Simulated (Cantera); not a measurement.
Standard-state values (1 bar) from the NASA 1993 polynomials, evaluated with Cantera. Values are per mole of reaction as written; species without (g) are pure solids or liquids, kept so even where they would boil at 1 bar. TiO: taken at fixed stoichiometry.

NO(g) + 2 TiO₂ ⇌ Ti₂O₃ + NO₂(g)

```json
[
 {"T (K)": "1075", "ΔH° (kJ)": "321.3", "ΔS° (J/K)": "20.0", "ΔG° (kJ)": "299.8", "log10 K": "-14.57"},
 {"T (K)": "1150", "ΔH° (kJ)": "…", "ΔS° (J/K)": "…", "ΔG° (kJ)": "…", "log10 K": "…"},
 {"T (K)": "1225", "ΔH° (kJ)": "323.6", "ΔS° (J/K)": "22.0", "ΔG° (kJ)": "296.6", "log10 K": "-12.65"},
 {"T (K)": "1300", "ΔH° (kJ)": "324.9", "ΔS° (J/K)": "23.0", "ΔG° (kJ)": "294.9", "log10 K": "-11.85"},
 {"T (K)": "1375", "ΔH° (kJ)": "326.1", "ΔS° (J/K)": "23.9", "ΔG° (kJ)": "293.2", "log10 K": "-11.14"},
 {"T (K)": "1450", "ΔH° (kJ)": "327.3", "ΔS° (J/K)": "24.8", "ΔG° (kJ)": "291.4", "log10 K": "-10.50"},
 {"T (K)": "1525", "ΔH° (kJ)": "…", "ΔS° (J/K)": "…", "ΔG° (kJ)": "…", "log10 K": "…"},
 {"T (K)": "1600", "ΔH° (kJ)": "329.8", "ΔS° (J/K)": "26.4", "ΔG° (kJ)": "287.5", "log10 K": "-9.39"},
 {"T (K)": "1675", "ΔH° (kJ)": "331.1", "ΔS° (J/K)": "27.2", "ΔG° (kJ)": "285.5", "log10 K": "-8.90"},
 {"T (K)": "1750", "ΔH° (kJ)": "332.3", "ΔS° (J/K)": "27.9", "ΔG° (kJ)": "283.4", "log10 K": "-8.46"},
 {"T (K)": "1825", "ΔH° (kJ)": "333.6", "ΔS° (J/K)": "28.6", "ΔG° (kJ)": "281.3", "log10 K": "-8.05"}
]
```

Question: Some entries are withheld; supply them.

Answer: 
- 1150, ΔH° (kJ): 322.4
- 1150, ΔS° (J/K): 21.0
- 1150, ΔG° (kJ): 298.3
- 1150, log10 K: -13.55
- 1525, ΔH° (kJ): 328.5
- 1525, ΔS° (J/K): 25.6
- 1525, ΔG° (kJ): 289.5
- 1525, log10 K: -9.91
